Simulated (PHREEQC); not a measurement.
Part of a PHREEQC output (ion-association model, wateq4f.dat) (species under 1e-09 mol/kgw left out):

```
Initial solution 1.

-----------------------------Solution composition------------------------------

	Elements           Molality       Moles

	Cl                6.200e-05   6.200e-05
	K                 6.200e-05   6.200e-05
	Mn(2)             8.900e-03   8.900e-03
	S(6)              4.390e-02   4.390e-02
	Zn                3.500e-02   3.500e-02

----------------------------Description of solution----------------------------

                                       pH  =   5.732      Charge balance
                                       pe  =   4.000
                        Activity of water  =   0.999
                 Ionic strength (mol/kgw)  =   9.787e-02
                       Mass of water (kg)  =   1.000e+00
                 Total alkalinity (eq/kg)  =   1.263e-14
                       Temperature (°C)  =  20.00
                  Electrical balance (eq)  =   3.620e-12
 Percent error, 100*(Cat-|An|)/(Cat+|An|)  =   0.00
                               Iterations  =  13
                                  Total H  = 1.110124e+02
                                  Total O  = 5.568182e+01

----------------------------Distribution of species----------------------------

                                               Log       Log       Log    mole V
   Species          Molality    Activity  Molality  Activity     Gamma  cm³/mol

   H+              2.242e-06   1.855e-06    -5.649    -5.732    -0.082      0.00
   OH-             4.779e-09   3.655e-09    -8.321    -8.437    -0.116     (0)
   H2O             5.551e+01   9.989e-01     1.744    -0.000     0.000     18.05
Cl            6.200e-05
   Cl-             6.045e-05   4.639e-05    -4.219    -4.334    -0.115     (0)
   ZnCl+           9.764e-07   7.540e-07    -6.010    -6.123    -0.112     (0)
   MnCl+           5.677e-07   4.462e-07    -6.246    -6.350    -0.105     (0)
   ZnOHCl          6.111e-09   6.250e-09    -8.214    -8.204     0.010     (0)
K             6.200e-05
   K+              5.896e-05   4.525e-05    -4.229    -4.344    -0.115     (0)
   KSO4-           3.039e-06   2.404e-06    -5.517    -5.619    -0.102     (0)
Mn(2)         8.900e-03
   Mn+2            5.821e-03   2.361e-03    -2.235    -2.627    -0.392     (0)
   MnSO4           3.078e-03   3.149e-03    -2.512    -2.502     0.010     (0)
   MnCl+           5.677e-07   4.462e-07    -6.246    -6.350    -0.105     (0)
   MnOH+           2.747e-08   2.159e-08    -7.561    -7.666    -0.105     (0)
S(6)          4.390e-02
   SO4-2           2.185e-02   8.263e-03    -1.661    -2.083    -0.422     (0)
   ZnSO4           1.376e-02   1.408e-02    -1.861    -1.852     0.010     (0)
   MnSO4           3.078e-03   3.149e-03    -2.512    -2.502     0.010     (0)
   Zn(SO4)2-2      2.602e-03   9.831e-04    -2.585    -3.007    -0.423     (0)
   KSO4-           3.039e-06   2.404e-06    -5.517    -5.619    -0.102     (0)
   HSO4-           1.719e-06   1.339e-06    -5.765    -5.873    -0.108     (0)
Zn            3.500e-02
   Zn+2            1.863e-02   7.557e-03    -1.730    -2.122    -0.392     (0)
   ZnSO4           1.376e-02   1.408e-02    -1.861    -1.852     0.010     (0)
   Zn(SO4)2-2      2.602e-03   9.831e-04    -2.585    -3.007    -0.423     (0)
   ZnOH+           3.869e-06   3.033e-06    -5.412    -5.518    -0.106     (0)
   ZnCl+           9.764e-07   7.540e-07    -6.010    -6.123    -0.112     (0)
   Zn(OH)2         2.696e-08   2.758e-08    -7.569    -7.559     0.010     (0)
   ZnOHCl          6.111e-09   6.250e-09    -8.214    -8.204     0.010     (0)

------------------------------Saturation indices-------------------------------

  Phase               SI** log IAP   log K(293 K,   1 atm)

  Bianchite        -2.44     -4.21   -1.76  ZnSO4:6H2O
  Birnessite      -15.30     28.30   43.60  MnO2
  Goslarite        -2.21     -4.21   -2.00  ZnSO4:7H2O
  H2(g)           -19.46    -22.59   -3.13  H2
  H2O(g)           -1.64     -0.00    1.64  H2O
  Hausmannite     -16.32     45.97   62.29  Mn3O4
  Manganite        -6.77     18.57   25.34  MnOOH
  MnCl2:4H2O      -13.79    -11.30    2.49  MnCl2:4H2O
  MnSO4            -7.57     -4.71    2.86  MnSO4
  Nsutite         -14.27     28.30   42.56  MnO2
  O2(g)           -45.99    -48.84   -2.85  O2
  Pyrochroite      -6.36      8.84   15.20  Mn(OH)2
  Pyrolusite      -13.90     28.30   42.19  MnO2
  Zincite(c)       -2.07      9.34   11.41  ZnO
  Zincosite        -7.45     -4.20    3.25  ZnSO4
  Zn(OH)2-a        -3.11      9.34   12.45  Zn(OH)2
  Zn(OH)2-b        -2.41      9.34   11.75  Zn(OH)2
  Zn(OH)2-c        -2.86      9.34   12.20  Zn(OH)2
  Zn(OH)2-e        -2.16      9.34   11.50  Zn(OH)2
  Zn(OH)2-g        -2.37      9.34   11.71  Zn(OH)2
  Zn2(OH)2SO4      -2.36      5.14    7.50  Zn2(OH)2SO4
  Zn2(OH)3Cl       -6.58      8.62   15.20  Zn2(OH)3Cl
  Zn3O(SO4)2      -18.86      0.93   19.80  ZnO:2ZnSO4
  Zn4(OH)6SO4      -4.58     23.82   28.40  Zn4(OH)6SO4
  Zn5(OH)8Cl2     -11.93     26.57   38.50  Zn5(OH)8Cl2
  ZnCl2           -18.04    -10.79    7.25  ZnCl2
  ZnMetal         -36.34    -10.12   26.22  Zn
  ZnO(a)           -1.97      9.34   11.31  ZnO
  ZnSO4:H2O        -3.77     -4.20   -0.44  ZnSO4:H2O

**For a gas, SI = log10(fugacity). Fugacity = pressure * phi / 1 atm.
  For ideal gases, phi = 1.
```

### Question
What share of the S does its main species hold, and what mean charge does dissolved S carry?

### Answer
SO4-2 holds 50 % of the S; over all its species the charge per S is -1.11.

No solid was allowed to form. Species that the database lacks are ignored. Rows of some solids may be left out of the saturation table. The pe isn't typed and stays at its default of 4, so the indices of metals, sulfur and redox gases mean little.
